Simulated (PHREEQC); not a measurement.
Part of a PHREEQC output (ion-association model, phreeqc.dat) (species under 1e-09 mol/kgw left out):

```
Initial solution 1.

-----------------------------Solution composition------------------------------

	Elements           Molality       Moles

	C(4)              2.070e-01   2.070e-01
	K                 3.800e-01   3.800e-01

----------------------------Description of solution----------------------------

                                       pH  =  10.354      Charge balance
                                       pe  =   4.000
    Specific Conductance (µS/cm,  48°C)  = 51009
                        Density (g/cm³)  =   1.01151
                               Volume (L)  =   1.01566
                        Activity of water  =   0.990
                 Ionic strength (mol/kgw)  =   5.512e-01
                       Mass of water (kg)  =   1.000e+00
                 Total alkalinity (eq/kg)  =   3.800e-01
                       Total CO2 (mol/kg)  =   2.070e-01
                       Temperature (°C)  =  48.00
                  Electrical balance (eq)  =  -2.230e-13
 Percent error, 100*(Cat-|An|)/(Cat+|An|)  =  -0.00
                               Iterations  =   9
                                  Total H  = 1.110500e+02
                                  Total O  = 5.612898e+01

----------------------------Distribution of species----------------------------

                                               Log       Log       Log    mole V
   Species          Molality    Activity  Molality  Activity     Gamma  cm³/mol

   OH-             1.770e-03   1.086e-03    -2.752    -2.964    -0.212     -2.35
   H2O             5.551e+01   9.900e-01     1.744    -0.004     0.000     18.22
C(4)          2.070e-01
   CO3-2           1.712e-01   3.595e-02    -0.766    -1.444    -0.678     -2.23
   HCO3-           3.577e-02   2.421e-02    -1.447    -1.616    -0.169     27.52
   CO2             1.844e-06   2.094e-06    -5.734    -5.679     0.055     35.56
K             3.800e-01
   K+              3.800e-01   2.376e-01    -0.420    -0.624    -0.204     10.15

------------------------------Saturation indices-------------------------------

  Phase               SI** log IAP   log K(321 K,   1 atm)

  CO2(g)           -3.98     -5.68   -1.69  CO2
  H2(g)           -28.82    -31.95   -3.14  H2
  H2O(g)           -0.96     -0.00    0.96  H2O
  O2(g)           -18.57    -21.60   -3.02  O2

**For a gas, SI = log10(fugacity). Fugacity = pressure * phi / 1 atm.
  For ideal gases, phi = 1.
```

Problem. What share of the C does its main species hold, and what mean charge does dissolved C carry?

Solution. CO3-2 holds 83 % of the C; over all its species the charge per C is -1.83.

No solid was allowed to form. Away from 25 °C the constants follow the database's enthalpies or fits; those with neither stay at their 25 °C values. Rows of some solids may be left out of the saturation table. The pe isn't typed and stays at its default of 4, so the indices of metals, sulfur and redox gases mean little. Solids whose constants lack an enthalpy keep their 25 °C log K in the table.
